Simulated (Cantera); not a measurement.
Feed: 1 mol (CH₃)₂SiCl₂, a varied amount of H₂, equilibrated at 0.890 bar.

Cantera equilibrium calculation (NASA polynomials, part measured and part estimated; ideal gas, pure solids and liquids). Candidate condensed phases: C, C₆H₆, C₇H₈, C₈H₁₈, Si, SiC; 109 gas species. The feed counts by its element totals alone. The tables' values for SiCl₃ are old estimates. Kinetics and transport are ignored.

Stable condensed phases, one row left out:

```
T in K \ n(H₂) in mol
          29  35  42  51  62  76  92 110 140 160 200 240
   2148    A   A   A   A   A   A   A   A   A   A   A   A
   2048    A   A   A   A   A   A   A   A   A   A   A   A
   1948    A   A   A   A   A   A   A   A   A   A   A   A
   1848    A   A   A   A   A   A   A   A   A   A   A   A
   1748    A   A   A   A   A   A   A   A   A   A   A   A
   1648    A   A   A   A   A   A   A   A   A   A   A   A
   1548    A   A   A   A   A   A   A   A   A   A   A   A
   1448    A   A   A   A   A   A   A   A   A   A   A   A
   1248    A   A   A   A   A   A   A   B   B   B   B   B
   1148    A   A   A   B   B   B   B   B   B   B   B   B
```

A: C + SiC; B: SiC.

**Question.** Give the row for 1348 K.

**Answer.** 29: C + SiC; 35: C + SiC; 42: C + SiC; 51: C + SiC; 62: C + SiC; 76: C + SiC; 92: C + SiC; 110: C + SiC; 140: C + SiC; 160: C + SiC; 200: SiC; 240: SiC.
